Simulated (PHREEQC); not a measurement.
Synthetic water in mg/kgw, 45 °C, pH 6.52:

| constituent | mg/kgw |
|---|---|
| Na | 6070 |
| K | 860 |
| Ca | 442 |
| Mg | 2600 |
| Cl | 17100 |
| S(6) as SO4 | 2820 |
| Alkalinity as HCO3 | 43.3 |
| B | 0.82 |
| Ba | 2.75 |
| Sr | 75.2 |

Valence states are taken as typed.

All values are PHREEQC results (Pitzer model, pitzer.dat), not measurements.

Each row changes one thing in this solution. Precipitation was switched off in this run.

```csv
case,CO2 (mol/kgw),MgCO3 (mol/kgw),CO3-2 (mol/kgw),MgOH+ (mol/kgw),B(OH)4- (mol/kgw),HSO4- (mol/kgw),SI of Celestite (SrSO4),SI of Gypsum (CaSO4:2H2O)
as made,0.000214,2.35e-6,1.31e-6,7.14e-7,3.49e-7,1.83e-7,+0.39,-0.64
S(6) from 2820 to 5640 mg/kgw,0.000211,2.20e-6,1.32e-6,7.14e-7,3.51e-7,3.65e-7,+0.66,-0.39
pH from 6.52 to 5.52 at the same alkalinity,___,___,1.34e-7,7.14e-8,3.51e-8,1.83e-6,+0.39,-0.64
pH from 6.52 to 6.82 at the same alkalinity,0.000106,4.64e-6,2.58e-6,1.42e-6,6.92e-7,___,+0.39,-0.64
```

Q: What belongs in the gaps?

A: 
- pH from 6.52 to 5.52 at the same alkalinity, CO2 (mol/kgw): 0.00218
- pH from 6.52 to 5.52 at the same alkalinity, MgCO3 (mol/kgw): 2.40e-7
- pH from 6.52 to 6.82 at the same alkalinity, HSO4- (mol/kgw): 9.17e-8

Some of these states are supersaturated (in Barite, Celestite, for instance). At this temperature some constants are extrapolated from 25 °C, and those without enthalpy data are left unchanged.
